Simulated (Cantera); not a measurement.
An adiabatic, constant-pressure homogeneous reactor starts with C₂H₄ : O₂ : N₂ = 1 : 1.88 : 7.05 (molar parts), equivalence ratio 1.6, at 1350 K and 2.30 bar. Integrator tolerance rtol = 1e-08.

Cantera simulation using GRI-Mech 3.0 (53 species, 325 reactions); the numbers are that mechanism's predictions, not measurements. GRI-Mech 3.0 was tuned for natural gas; its chemistry of ethylene as a main component is partial and can be far from experiment.

### Question
What does this change do: pressure from 2.30 bar to 11.0 bar?

### Answer
```csv
quantity,before,after
time of steepest temperature rise,42.5 µs,36.2 µs
temperature at 2.00 s,2830 K,2906 K
equilibrium temperature,2830 K,2906 K
x(C₂H₄) at 2.00 s,<1e-12 (gas-phase equilibrium <1e-12),<1e-12 (gas-phase equilibrium <1e-12)
x(O₂) at 2.00 s,0.000861 (gas-phase equilibrium 0.000861),0.000344 (gas-phase equilibrium 0.000344)
x(CO₂) at 2.00 s,0.0365 (gas-phase equilibrium 0.0365),0.0373 (gas-phase equilibrium 0.0373)
x(CH₄) at 2.00 s,1.40e-12 (gas-phase equilibrium 1.63e-12),2.51e-11 (gas-phase equilibrium 2.85e-11)
x(C₂H₂) at 2.00 s,<1e-12 (gas-phase equilibrium <1e-12),<1e-12 (gas-phase equilibrium <1e-12)
x(H₂O) at 2.00 s,0.108 (gas-phase equilibrium 0.108),0.113 (gas-phase equilibrium 0.113)
x(CH₂O) at 2.00 s,7.82e-9 (gas-phase equilibrium 7.82e-9),3.77e-8 (gas-phase equilibrium 3.77e-8)
```

### Question
What does this change do: initial temperature 1350 to 1450 K?

### Answer
```tsv
quantity	before	after
time of steepest temperature rise	42.5 µs	20.2 µs
temperature at 2.00 s	2830 K	2880 K
equilibrium temperature	2830 K	2880 K
x(C₂H₄) at 2.00 s	<1e-12 (gas-phase equilibrium <1e-12)	<1e-12 (gas-phase equilibrium <1e-12)
x(O₂) at 2.00 s	0.000861 (gas-phase equilibrium 0.000861)	0.00119 (gas-phase equilibrium 0.00119)
x(CO₂) at 2.00 s	0.0365 (gas-phase equilibrium 0.0365)	0.0353 (gas-phase equilibrium 0.0353)
x(CH₄) at 2.00 s	1.40e-12 (gas-phase equilibrium 1.63e-12)	1.22e-12 (gas-phase equilibrium 1.43e-12)
x(C₂H₂) at 2.00 s	<1e-12 (gas-phase equilibrium <1e-12)	<1e-12 (gas-phase equilibrium <1e-12)
x(H₂O) at 2.00 s	0.108 (gas-phase equilibrium 0.108)	0.105 (gas-phase equilibrium 0.105)
x(CH₂O) at 2.00 s	7.82e-9 (gas-phase equilibrium 7.82e-9)	7.85e-9 (gas-phase equilibrium 7.85e-9)
```
